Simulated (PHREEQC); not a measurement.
FeCl3 is added in steps, without added water, to 1 kg of water holding 64 mmol/kgw CaCl2, 17 mmol/kgw Na2SO4 and 0.024 mmol/kgw H4SiO4, at 78 °C. Oxygen alone is held at its pressure in air (log pO2 = -0.68). CO2 from the air is kept out. Only these solids could form: Gypsum, Portlandite, Hematite, Quartz, Jarosite-Na, Halite, Mirabilite.

Base run: PHREEQC, ion-association model, wateq4f.dat. Each further column changes one thing. The table gives pH.

```json
[
 {"FeCl3 added (mol)": "0", "base": "6.39", "0.038 mol/kgw KOH added": "10.65", "CaCl2 from 0.064 to 0.0128 mol/kgw": "6.52", "diluted 2-fold with water": "6.40", "no solid may form": "6.43"},
 {"FeCl3 added (mol)": "0.0096", "base": "1.81", "0.038 mol/kgw KOH added": "10.44", "CaCl2 from 0.064 to 0.0128 mol/kgw": "1.84", "diluted 2-fold with water": "1.73", "no solid may form": "2.52"},
 {"FeCl3 added (mol)": "0.0192", "base": "1.46", "0.038 mol/kgw KOH added": "2.01", "CaCl2 from 0.064 to 0.0128 mol/kgw": "1.45", "diluted 2-fold with water": "1.40", "no solid may form": "2.29"},
 {"FeCl3 added (mol)": "0.0288", "base": "1.25", "0.038 mol/kgw KOH added": "1.55", "CaCl2 from 0.064 to 0.0128 mol/kgw": "1.24", "diluted 2-fold with water": "1.21", "no solid may form": "2.15"},
 {"FeCl3 added (mol)": "0.0352", "base": "1.16", "0.038 mol/kgw KOH added": "1.38", "CaCl2 from 0.064 to 0.0128 mol/kgw": "1.15", "diluted 2-fold with water": "1.12", "no solid may form": "2.09"},
 {"FeCl3 added (mol)": "0.0448", "base": "1.04", "0.038 mol/kgw KOH added": "1.20", "CaCl2 from 0.064 to 0.0128 mol/kgw": "1.03", "diluted 2-fold with water": "1.01", "no solid may form": "2.02"},
 {"FeCl3 added (mol)": "0.0544", "base": "0.95", "0.038 mol/kgw KOH added": "1.08", "CaCl2 from 0.064 to 0.0128 mol/kgw": "0.94", "diluted 2-fold with water": "0.92", "no solid may form": "1.96"},
 {"FeCl3 added (mol)": "0.064", "base": "0.88", "0.038 mol/kgw KOH added": "0.98", "CaCl2 from 0.064 to 0.0128 mol/kgw": "0.87", "diluted 2-fold with water": "0.85", "no solid may form": "1.92"}
]
```

Away from 25 °C the constants follow the database's enthalpies or fits; those with neither stay at their 25 °C values. In at least one series the solution becomes supersaturated in solids that the run did not let form, among them Gypsum, Hematite, Jarosite-Na. Solids allowed in the column '0.038 mol/kgw KOH added': Gypsum, Portlandite, Hematite, Quartz, Jarosite-K, Jarosite-Na, Halite, Mirabilite.
